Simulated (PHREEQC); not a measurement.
PHREEQC input (ion-association model, wateq4f.dat):

```
SOLUTION_SPECIES
  PO4-3 + 3H+ = H3PO4  # constants of phreeqc.dat
    -log_k 21.721
    -delta_h -10.1 kJ
SOLUTION 1
  temp 25
  units mmol/kgw
  pH 7 charge
  P 3.777
  Na 3.74
  K 0.074
  S(6) 0.15
  Zn 0.15
END
```

Output (species under 1e-12 mol/kgw left out):

```
Initial solution 1.

-----------------------------Solution composition------------------------------

	Elements           Molality       Moles

	K                 7.400e-05   7.400e-05
	Na                3.740e-03   3.740e-03
	P                 3.777e-03   3.777e-03
	S(6)              1.500e-04   1.500e-04
	Zn                1.500e-04   1.500e-04

----------------------------Description of solution----------------------------

                                       pH  =   5.211      Charge balance
                                       pe  =   4.000
                        Activity of water  =   1.000
                 Ionic strength (mol/kgw)  =   4.451e-03
                       Mass of water (kg)  =   1.000e+00
                 Total alkalinity (eq/kg)  =   3.700e-05
                       Temperature (°C)  =  25.00
                  Electrical balance (eq)  =  -9.958e-13
 Percent error, 100*(Cat-|An|)/(Cat+|An|)  =  -0.00
                               Iterations  =   9
                                  Total H  = 1.110200e+02
                                  Total O  = 5.552192e+01

----------------------------Distribution of species----------------------------

                                               Log       Log       Log    mole V
   Species          Molality    Activity  Molality  Activity     Gamma  cm³/mol

   H+              6.570e-06   6.154e-06    -5.182    -5.211    -0.028      0.00
   OH-             1.749e-09   1.627e-09    -8.757    -8.789    -0.032     (0)
   H2O             5.551e+01   9.999e-01     1.744    -0.000     0.000     18.07
K             7.400e-05
   K+              7.394e-05   6.876e-05    -4.131    -4.163    -0.032     (0)
   KSO4-           5.661e-08   5.278e-08    -7.247    -7.278    -0.030     (0)
   KHPO4-          5.042e-09   4.700e-09    -8.297    -8.328    -0.030     (0)
Na            3.740e-03
   Na+             3.738e-03   3.481e-03    -2.427    -2.458    -0.031     (0)
   NaSO4-          2.044e-06   1.906e-06    -5.689    -5.720    -0.030     (0)
   NaHPO4-         2.552e-07   2.379e-07    -6.593    -6.624    -0.030     (0)
P             3.777e-03
   H2PO4-          3.727e-03   3.475e-03    -2.429    -2.459    -0.030     (0)
   HPO4-2          4.650e-05   3.506e-05    -4.333    -4.455    -0.123     (0)
   H3PO4           3.145e-06   3.148e-06    -5.502    -5.502     0.000     (0)
   NaHPO4-         2.552e-07   2.379e-07    -6.593    -6.624    -0.030     (0)
   KHPO4-          5.042e-09   4.700e-09    -8.297    -8.328    -0.030     (0)
   PO4-3           4.849e-12   2.568e-12   -11.314   -11.590    -0.276     (0)
S(6)          1.500e-04
   SO4-2           1.450e-04   1.093e-04    -3.839    -3.962    -0.123     (0)
   ZnSO4           2.853e-06   2.856e-06    -5.545    -5.544     0.000     (0)
   NaSO4-          2.044e-06   1.906e-06    -5.689    -5.720    -0.030     (0)
   HSO4-           7.020e-08   6.537e-08    -7.154    -7.185    -0.031     (0)
   KSO4-           5.661e-08   5.278e-08    -7.247    -7.278    -0.030     (0)
   Zn(SO4)2-2      3.382e-09   2.537e-09    -8.471    -8.596    -0.125     (0)
Zn            1.500e-04
   Zn+2            1.471e-04   1.115e-04    -3.832    -3.953    -0.120     (0)
   ZnSO4           2.853e-06   2.856e-06    -5.545    -5.544     0.000     (0)
   ZnOH+           2.135e-08   1.987e-08    -7.671    -7.702    -0.031     (0)
   Zn(SO4)2-2      3.382e-09   2.537e-09    -8.471    -8.596    -0.125     (0)
   Zn(OH)2         3.703e-11   3.707e-11   -10.431   -10.431     0.000     (0)

------------------------------Saturation indices-------------------------------

  Phase               SI** log IAP   log K(298 K,   1 atm)

  Bianchite        -6.15     -7.91   -1.76  ZnSO4:6H2O
  Goslarite        -5.95     -7.91   -1.96  ZnSO4:7H2O
  H2(g)           -18.42    -21.57   -3.15  H2
  H2O(g)           -1.51     -0.00    1.51  H2O
  Mirabilite       -7.76     -8.88   -1.11  Na2SO4:10H2O
  O2(g)           -46.34    -49.24   -2.89  O2
  Thenardite       -8.70     -8.88   -0.18  Na2SO4
  Zincite(c)       -4.67      6.47   11.14  ZnO
  Zincosite       -10.92     -7.91    3.01  ZnSO4
  Zn(OH)2-a        -5.98      6.47   12.45  Zn(OH)2
  Zn(OH)2-b        -5.28      6.47   11.75  Zn(OH)2
  Zn(OH)2-c        -5.73      6.47   12.20  Zn(OH)2
  Zn(OH)2-e        -5.03      6.47   11.50  Zn(OH)2
  Zn(OH)2-g        -5.24      6.47   11.71  Zn(OH)2
  Zn2(OH)2SO4      -8.95     -1.45    7.50  Zn2(OH)2SO4
  Zn3(PO4)2:4w     -3.00    -35.04  -32.04  Zn3(PO4)2:4H2O
  Zn3O(SO4)2      -28.38     -9.36   19.02  ZnO:2ZnSO4
  Zn4(OH)6SO4     -16.91     11.49   28.40  Zn4(OH)6SO4
  ZnMetal         -37.71    -11.95   25.76  Zn
  ZnO(a)           -4.84      6.47   11.31  ZnO
  ZnSO4:H2O        -7.34     -7.91   -0.57  ZnSO4:H2O

**For a gas, SI = log10(fugacity). Fugacity = pressure * phi / 1 atm.
  For ideal gases, phi = 1.
```

This is a speciation only: nothing precipitates in the calculation. H3PO4, which wateq4f.dat lacks, is added to it with the constant of phreeqc.dat. The database has no phosphate complexes of Zn. Rows of some solids may be left out of the saturation table. The pe isn't typed and stays at its default of 4, so the indices of metals, sulfur and redox gases mean little.
